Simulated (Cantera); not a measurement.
A perfectly stirred reactor is fed with C2H6 : O2 : N2 = 0.01 : 0.02 : 1 (molar parts), equivalence ratio 1.8, at 100000 Pa; it is held at 925 K, and followed from long to short residence time.

Detailed kinetics in Cantera: GRI-Mech 3.0 (53 species, 325 reactions). The temperature is held fixed by assumption; the heat of reaction is taken as removed at once.

Task: What does this change do: pressure from 100000 Pa to 850000 Pa?

Result: 
```csv
quantity,before,after
x(C2H6) at τ = 4.50 s,0.000786,0.000795
x(O2) at τ = 4.50 s,0.00205,0.000287
x(NO) at τ = 4.50 s,<1e-12,<1e-12
x(CH2CO) at τ = 4.50 s,0.000119,8.87e-5
x(HCO) at τ = 4.50 s,3.62e-9,8.78e-10
x(C2H6) at τ = 0.130 s,0.00971,0.00166
x(O2) at τ = 0.130 s,0.0194,0.00614
x(NO) at τ = 0.130 s,<1e-12,<1e-12
x(CH2CO) at τ = 0.130 s,<1e-12,0.000274
x(HCO) at τ = 0.130 s,<1e-12,4.56e-9
```

Task: What does this change do: C2H6 0.01 to 0.0058 parts?

Result: 
```csv
quantity,before,after
x(C2H6) at τ = 4.50 s,0.000786,0.000267
x(O2) at τ = 4.50 s,0.00205,0.00610
x(NO) at τ = 4.50 s,<1e-12,1.14e-12
x(CH2CO) at τ = 4.50 s,0.000119,7.55e-5
x(HCO) at τ = 4.50 s,3.62e-9,1.19e-9
x(C2H6) at τ = 0.130 s,0.00971,0.00565
x(O2) at τ = 0.130 s,0.0194,0.0195
x(NO) at τ = 0.130 s,<1e-12,<1e-12
x(CH2CO) at τ = 0.130 s,<1e-12,<1e-12
x(HCO) at τ = 0.130 s,<1e-12,<1e-12
```

Task: What does this change do: temperature 925 to 1223 K?

Result: 
```
quantity                   before     after
-----------------------  --------  --------
x(C2H6) at τ = 4.50 s    0.000786   2.78e-5
x(O2) at τ = 4.50 s       0.00205  0.000407
x(NO) at τ = 4.50 s        <1e-12   2.18e-9
x(CH2CO) at τ = 4.50 s   0.000119   1.45e-5
x(HCO) at τ = 4.50 s      3.62e-9  9.35e-10
x(C2H6) at τ = 0.130 s    0.00971  0.000214
x(O2) at τ = 0.130 s       0.0194   0.00265
x(NO) at τ = 0.130 s       <1e-12   8.34e-9
x(CH2CO) at τ = 0.130 s    <1e-12   6.37e-5
x(HCO) at τ = 0.130 s      <1e-12   2.94e-8
```
